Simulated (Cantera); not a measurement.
Source: NASA polynomial tables (part measured, part estimated), evaluated in Cantera. Values are per mole of reaction as written; species without (g) are pure solids or liquids, kept so even where they would boil at 1 bar.

3 NiS2 = Ni3S2 + 4 S

```tsv
T (K)	ΔH° (kJ)	ΔS° (J/K)	ΔG° (kJ)	log10 K
423	188.2	73.1	157.3	-19.43
448	189.9	76.8	155.4	-18.12
473	(withheld)	(withheld)	(withheld)	(withheld)
498	193.5	84.5	151.4	-15.88
523	195.3	88.0	149.2	-14.91
548	(withheld)	(withheld)	(withheld)	(withheld)
573	198.5	93.9	144.7	-13.19
598	199.9	96.3	142.3	-12.43
623	201.1	98.3	139.9	-11.73
```

### Question
What belongs in the gaps?

### Answer

- 473, ΔH° (kJ): 191.6
- 473, ΔS° (J/K): 80.7
- 473, ΔG° (kJ): 153.5
- 473, log10 K: -16.95
- 548, ΔH° (kJ): 197.0
- 548, ΔS° (J/K): 91.1
- 548, ΔG° (kJ): 147.0
- 548, log10 K: -14.01
